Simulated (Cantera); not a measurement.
Charge: 1 mol CHF3, 1.5 mol H2, 1.5 mol CH4, held at 1525 K and 67.0 mbar.

Method: chemical equilibrium by Gibbs-energy minimisation in Cantera with the NASA 1993 tables (ideal gas, pure condensed phases). Candidate condensed phases: C, C6H6, C7H8, C8H18; 95 gas species. Kinetics and transport are ignored.

Base state: H2 0.538, HF 0.462, H 6.71e-5, CH4 4.43e-5 (mole fractions); condensed: C(graphite).

Question: What changes in the equilibrium state with this change: CHF3 replaced by CH3Cl?

Answer: 
| species | before | after |
|---|---|---|
| H2 | 0.538 | 0.846 |
| HCl | 0 | 0.154 |
| CH4 | 4.43e-5 | 0.000109 |
| HF | 0.462 | 0 |
| Cl | 0 | 1.23e-5 |
| C2H2 (acetylene) | 6.51e-6 | 1.02e-5 |
| C(graphite), mol | 2.50 | 2.50 |

Question: What changes in the equilibrium state with this change: temperature from 1525 K to 3050 K?

Answer: 
```csv
species,before,after
HF,0.462,0.370
H,6.71e-5,0.350
H2,0.538,0.243
C2H2 (acetylene),6.51e-6,0.0174
C3,<1e-9,0.00786
C2H,<1e-9,0.00463
F,1.89e-9,0.00360
C,<1e-9,0.00121
"C(graphite), mol",2.50,1.90
```
